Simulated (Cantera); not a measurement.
**Adiabatic ignition**

An adiabatic, constant-pressure homogeneous reactor starts with C2H4 : O2 : N2 = 1 : 2.73 : 10.3 (molar parts), equivalence ratio 1.1, at 1373 K and 0.350 bar.

Model: GRI-Mech 3.0 (53 species, 325 reactions), integrated in Cantera. GRI-Mech 3.0 was tuned for natural gas; its chemistry of ethylene as a main component is partial and can be far from experiment.

| t (s) | T (K) | x C2H4 | x O2 | x H2 | x CO | x CH2 | x NO |
|---|---|---|---|---|---|---|---|
| 4.00e-6 | 1373 | 0.0713 | 0.195 | 1.58e-7 | 1.02e-10 | <1e-12 | <1e-12 |
| 1.23e-5 | 1373 | 0.0713 | 0.195 | 4.86e-7 | 1.25e-9 | <1e-12 | <1e-12 |
| 3.78e-5 | 1373 | 0.0713 | 0.195 | 1.52e-6 | 5.08e-8 | <1e-12 | <1e-12 |
| 0.000116 | 1377 | 0.0699 | 0.193 | 0.000397 | 0.000678 | 5.13e-7 | 6.39e-12 |
| 0.000357 | 2479 | <1e-12 | 0.0265 | 0.0220 | 0.0801 | <1e-12 | 0.000216 |
| 0.00110 | 2619 | <1e-12 | 0.0235 | 0.0200 | 0.0773 | <1e-12 | 0.00122 |
| 0.00337 | 2712 | <1e-12 | 0.0202 | 0.0185 | 0.0747 | <1e-12 | 0.00478 |
| 0.0103 | 2712 | <1e-12 | 0.0188 | 0.0187 | 0.0749 | <1e-12 | 0.00860 |
| 0.0318 | 2712 | <1e-12 | 0.0187 | 0.0187 | 0.0749 | <1e-12 | 0.00901 |
| 0.0976 | 2712 | <1e-12 | 0.0187 | 0.0187 | 0.0749 | <1e-12 | 0.00901 |
| 0.300 | 2712 | <1e-12 | 0.0187 | 0.0187 | 0.0749 | <1e-12 | 0.00901 |
x: mole fraction; the columns are a selection and need not sum to one.

| Item | Result |
|---|---|
| time of steepest temperature rise | 0.161 ms |
| temperature at 0.300 s | 2712 K |
| equilibrium temperature | 2712 K |
| x(C2H4) at 0.300 s | <1e-12 (gas-phase equilibrium <1e-12) |
| x(O2) at 0.300 s | 0.0187 (gas-phase equilibrium 0.0187) |
| x(H2) at 0.300 s | 0.0187 (gas-phase equilibrium 0.0187) |
